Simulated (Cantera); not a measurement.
Feed: 1 mol C2H6, 0.17 mol O2, 4.5 mol N2, at 1.00 Torr.

Method: chemical equilibrium by Gibbs-energy minimisation in Cantera with the NASA 1993 tables (ideal gas, pure condensed phases). Candidate condensed phases: C, C6H6, C7H8, C8H18, H2O; 136 gas species. Rates play no part. All values below are at 800 K.

Base state: N2 0.575, H2 0.382, CO 0.0424, H2O 0.000506, CH4 0.000262, CO2 0.000237 (mole fractions); condensed: C(graphite).

**Question.** What changes in the equilibrium state with this change: O2 from 0.17 to 0.58 mol?

**Answer.** 
```csv
species,before,after
N2,0.575,0.522
H2,0.382,0.346
CO,0.0424,0.129
CO2,0.000237,0.00218
H2O,0.000506,0.00139
CH4,0.000262,0.000214
"C(graphite), mol",1.66,0.869
```
